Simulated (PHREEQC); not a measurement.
Part of a PHREEQC output (ion-association model, wateq4f.dat) (species under 1e-09 mol/kgw left out):

```
Initial solution 1.

-----------------------------Solution composition------------------------------

	Elements           Molality       Moles

	Al                7.200e-04   7.200e-04
	Cl                4.996e-02   4.996e-02
	Cu(2)             1.900e-03   1.900e-03

----------------------------Description of solution----------------------------

                                       pH  =   1.427      Charge balance
                                       pe  =   4.000
                        Activity of water  =   0.998
                 Ionic strength (mol/kgw)  =   5.379e-02
                       Mass of water (kg)  =   1.000e+00
                 Total alkalinity (eq/kg)  =  -4.400e-02
                       Temperature (°C)  =  25.00
                  Electrical balance (eq)  =   1.408e-11
 Percent error, 100*(Cat-|An|)/(Cat+|An|)  =   0.00
                               Iterations  =  13
                                  Total H  = 1.110564e+02
                                  Total O  = 5.550622e+01

----------------------------Distribution of species----------------------------

                                               Log       Log       Log    mole V
   Species          Molality    Activity  Molality  Activity     Gamma  cm³/mol

   H+              4.400e-02   3.744e-02    -1.357    -1.427    -0.070      0.00
   H2O             5.551e+01   9.984e-01     1.744    -0.001     0.000     18.07
Al            7.200e-04
   Al+3            7.199e-04   1.682e-04    -3.143    -3.774    -0.632     (0)
   AlOH+2          9.639e-08   4.455e-08    -7.016    -7.351    -0.335     (0)
Cl            4.996e-02
   Cl-             4.984e-02   4.027e-02    -1.302    -1.395    -0.093     (0)
   CuCl+           1.129e-04   9.162e-05    -3.947    -4.038    -0.091     (0)
   CuCl2           1.957e-06   1.982e-06    -5.708    -5.703     0.005     (0)
Cu(2)         1.900e-03
   Cu+2            1.785e-03   8.452e-04    -2.748    -3.073    -0.325     (0)
   CuCl+           1.129e-04   9.162e-05    -3.947    -4.038    -0.091     (0)
   CuCl2           1.957e-06   1.982e-06    -5.708    -5.703     0.005     (0)

------------------------------Saturation indices-------------------------------

  Phase               SI** log IAP   log K(298 K,   1 atm)

  Al(OH)3(a)      -10.30      0.50   10.80  Al(OH)3
  Atacamite       -10.60     -3.26    7.34  Cu2(OH)3Cl
  Boehmite         -8.08      0.50    8.58  AlOOH
  Cu(OH)2          -8.86     -0.22    8.64  Cu(OH)2
  Diaspore         -6.37      0.50    6.88  AlOOH
  Gibbsite         -7.61      0.50    8.11  Al(OH)3
  H2(g)           -10.85    -14.00   -3.15  H2
  H2O(g)           -1.51     -0.00    1.51  H2O
  Melanothallite   -9.59     -5.86    3.73  CuCl2
  O2(g)           -61.48    -64.37   -2.89  O2
  Tenorite         -7.84     -0.22    7.62  CuO

**For a gas, SI = log10(fugacity). Fugacity = pressure * phi / 1 atm.
  For ideal gases, phi = 1.
```

**Question.** What share of the Cu does its main species hold, and what mean charge does dissolved Cu carry?

**Answer.** Cu+2 holds 94 % of the Cu; over all its species the charge per Cu is 1.94.

This is a speciation only: nothing precipitates in the calculation. Species that the database lacks are ignored. Rows of some solids may be left out of the saturation table. The pe isn't typed and stays at its default of 4, so the indices of metals, sulfur and redox gases mean little.
